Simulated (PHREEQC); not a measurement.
HCl is added in steps, without added water, to 1 kg of water holding 0.0056 mol H3PO4, 0.0076 mol Na2CO3 and 0.0021 mol KCl, at 20 °C. O2 is buffered at 0.21 atm. No CO2 enters from the air. Only these solids could form: Halite, Nahcolite, Natron.

Base run: PHREEQC, ion-association model, wateq4f.dat. Each further column changes one thing. The table gives HCO3- (mol/kgw).

| HCl added (mol) | base | all activity coefficients set to 1 | Debye-Hückel limiting law | database phreeqc.dat | Davies equation for every ion |
|---|---|---|---|---|---|
| 0 | 0.00650 | 0.00662 | 0.00647 | 0.00650 | 0.00650 |
| 0.0054 | 0.00342 | 0.00352 | 0.00339 | 0.00342 | (withheld) |
| 0.0081 | 0.00129 | 0.00132 | 0.00128 | 0.00129 | 0.00129 |
| 0.0135 | 1.53e-6 | 1.27e-6 | 1.61e-6 | 1.53e-6 | 1.56e-6 |
| 0.0162 | 8.67e-7 | 7.06e-7 | 9.26e-7 | 8.67e-7 | (withheld) |
| 0.0216 | 4.52e-7 | 3.53e-7 | 4.92e-7 | 4.51e-7 | 4.64e-7 |
| 0.0243 | 3.62e-7 | 2.79e-7 | 3.98e-7 | 3.62e-7 | 3.73e-7 |
| 0.0297 | 2.59e-7 | 1.94e-7 | (withheld) | 2.59e-7 | (withheld) |
| 0.0324 | 2.26e-7 | 1.68e-7 | 2.55e-7 | 2.26e-7 | (withheld) |
| 0.0378 | 1.81e-7 | 1.32e-7 | 2.08e-7 | 1.81e-7 | 1.89e-7 |
| 0.0405 | 1.65e-7 | 1.19e-7 | 1.90e-7 | 1.65e-7 | 1.72e-7 |
| 0.0459 | 1.40e-7 | 9.92e-8 | 1.64e-7 | 1.40e-7 | 1.46e-7 |
| 0.0486 | 1.30e-7 | 9.16e-8 | 1.54e-7 | 1.30e-7 | 1.36e-7 |
| 0.054 | 1.14e-7 | 7.93e-8 | 1.37e-7 | 1.14e-7 | 1.20e-7 |

**Question.** Fill in the missing entries.

**Answer.** 
- 0.0054, Davies equation for every ion: 0.00341
- 0.0162, Davies equation for every ion: 8.87e-7
- 0.0297, Debye-Hückel limiting law: 2.89e-7
- 0.0297, Davies equation for every ion: 2.68e-7
- 0.0324, Davies equation for every ion: 2.35e-7

H3PO4, which wateq4f.dat lacks, is added to it with the constant of phreeqc.dat.  phreeqc.dat and wateq4f.dat share most of their constants, so their agreement is no independent check. Solids allowed in the column 'database phreeqc.dat': Halite, Sylvite.
